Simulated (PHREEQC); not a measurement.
Part of a PHREEQC output (ion-association model, wateq4f.dat) (species under 1e-09 mol/kgw left out):

```
Initial solution 1.

-----------------------------Solution composition------------------------------

	Elements           Molality       Moles

	C(4)              6.477e-02   6.477e-02  Equilibrium with CO2(g)
	Cu(2)             2.400e-01   2.400e-01
	K                 2.000e-01   2.000e-01
	S(6)              2.400e-01   2.400e-01

----------------------------Description of solution----------------------------

                                       pH  =   6.511      Charge balance
                                       pe  =   4.000
                        Activity of water  =   0.990
                 Ionic strength (mol/kgw)  =   6.259e-01
                       Mass of water (kg)  =   1.000e+00
                 Total alkalinity (eq/kg)  =   2.000e-01
                       Total CO2 (mol/kg)  =   6.477e-02
                       Temperature (°C)  =  20.00
                  Electrical balance (eq)  =  -2.324e-09
 Percent error, 100*(Cat-|An|)/(Cat+|An|)  =  -0.00
                               Iterations  =   9
                                  Total H  = 1.111601e+02
                                  Total O  = 5.676962e+01

----------------------------Distribution of species----------------------------

                                               Log       Log       Log    mole V
   Species          Molality    Activity  Molality  Activity     Gamma  cm³/mol

   H+              4.069e-07   3.086e-07    -6.390    -6.511    -0.120      0.00
   OH-             3.531e-08   2.179e-08    -7.452    -7.662    -0.210     (0)
   H2O             5.551e+01   9.904e-01     1.744    -0.004     0.000     18.05
C(4)          6.477e-02
   CuHCO3+         2.757e-02   2.051e-02    -1.560    -1.688    -0.128     (0)
   CuCO3           2.597e-02   2.999e-02    -1.586    -1.523     0.063     (0)
   HCO3-           7.662e-03   5.219e-03    -2.116    -2.282    -0.167     (0)
   CO2             3.393e-03   3.919e-03    -2.469    -2.407     0.063     (0)
   Cu(CO3)2-2      8.776e-05   2.689e-05    -4.057    -4.570    -0.514     (0)
   CO3-2           3.307e-06   7.122e-07    -5.481    -6.147    -0.667     (0)
Cu(2)         2.400e-01
   Cu2(OH)2+2      5.458e-02   1.672e-02    -1.263    -1.777    -0.514     (0)
   CuSO4           4.219e-02   4.873e-02    -1.375    -1.312     0.063     (0)
   Cu+2            3.317e-02   7.842e-03    -1.479    -2.106    -0.626     (0)
   CuHCO3+         2.757e-02   2.051e-02    -1.560    -1.688    -0.128     (0)
   CuCO3           2.597e-02   2.999e-02    -1.586    -1.523     0.063     (0)
   Cu(OH)2         1.461e-03   1.687e-03    -2.835    -2.773     0.063     (0)
   CuOH+           3.956e-04   2.516e-04    -3.403    -3.599    -0.196     (0)
   Cu(CO3)2-2      8.776e-05   2.689e-05    -4.057    -4.570    -0.514     (0)
K             2.000e-01
   K+              1.684e-01   1.062e-01    -0.774    -0.974    -0.200     (0)
   KSO4-           3.159e-02   2.152e-02    -1.500    -1.667    -0.167     (0)
S(6)          2.400e-01
   SO4-2           1.662e-01   3.152e-02    -0.779    -1.501    -0.722     (0)
   CuSO4           4.219e-02   4.873e-02    -1.375    -1.312     0.063     (0)
   KSO4-           3.159e-02   2.152e-02    -1.500    -1.667    -0.167     (0)
   HSO4-           1.301e-06   8.501e-07    -5.886    -6.071    -0.185     (0)

------------------------------Saturation indices-------------------------------

  Phase               SI** log IAP   log K(293 K,   1 atm)

  Antlerite         9.92     18.21    8.29  Cu3(OH)4SO4
  Azurite          11.02     15.15    4.14  Cu3(OH)2(CO3)2
  Brochantite      13.77     29.11   15.34  Cu4(OH)6SO4
  Chalcanthite     -0.97     -3.63   -2.66  CuSO4:5H2O
  CO2(g)           -1.00     -2.41   -1.41  CO2
  Cu(OH)2           2.08     10.91    8.83  Cu(OH)2
  CuCO3             1.38     -8.25   -9.63  CuCO3
  CuOCuSO4         -4.67      7.30   11.97  CuO:CuSO4
  CuSO4            -6.84     -3.61    3.24  CuSO4
  H2(g)           -21.02    -24.15   -3.13  H2
  H2O(g)           -1.65     -0.00    1.64  H2O
  Langite          11.83     29.11   17.29  Cu4(OH)6SO4:H2O
  Malachite         7.63     13.03    5.40  Cu2(OH)2CO3
  O2(g)           -42.88    -45.73   -2.85  O2
  Tenorite          3.10     10.91    7.81  CuO

**For a gas, SI = log10(fugacity). Fugacity = pressure * phi / 1 atm.
  For ideal gases, phi = 1.
```

What share of the S does its main species hold, and what mean charge does dissolved S carry?

SO4-2 holds 69 % of the S; over all its species the charge per S is -1.52.

No solid was allowed to form. The solution is supersaturated, for example in Malachite, Brochantite, so a real one may precipitate; this is no full list. Complexes and solids missing from the database can't appear. Rows of some solids may be left out of the saturation table. The pe isn't typed and stays at its default of 4, so the indices of metals, sulfur and redox gases mean little.
